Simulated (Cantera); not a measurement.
Input: 1 mol SiF4, a varied amount of C3H8, 1200 mol H2, held at 0.800 bar.

Cantera equilibrium calculation (NASA polynomials, part measured and part estimated; ideal gas, pure solids and liquids). Candidate condensed phases: C, C6H6, C7H8, C8H18, Si, SiC; 113 gas species. Mutual solubility and eutectic melting of coexisting phases are not modelled. The tables' values for SiF2, SiF3 are old estimates. Equilibrium is a limit: real reactors are often held back by kinetics, nucleation or transport.

Stable condensed phases, one row left out:

```
T in °C \ n(C3H8) in mol
         0.027 0.033  0.04 0.048 0.059 0.072 0.088  0.11  0.13  0.16
   1727      A     A     A     A     A     B     B     B     B     B
   1677      A     A     A     A     A     B     B     B     B     B
   1627      A     A     A     A     A     B     B     B     B     B
   1527      A     A     A     B     B     B     B     B     B     B
   1477      B     B     B     B     B     B     B     B     B     B
   1427      B     B     B     B     B     B     B     B     B     B
   1377      B     B     B     B     B     B     B     B     B     B
   1327      B     B     B     B     B     B     B     B     B     B
   1277      B     B     B     B     B     B     B     B     B     B
```

A: Si + SiC; B: SiC.

**Question.** Give the row for 1577 °C.

**Answer.** 0.027: Si + SiC; 0.033: Si + SiC; 0.04: Si + SiC; 0.048: Si + SiC; 0.059: Si + SiC; 0.072: SiC; 0.088: SiC; 0.11: SiC; 0.13: SiC; 0.16: SiC.
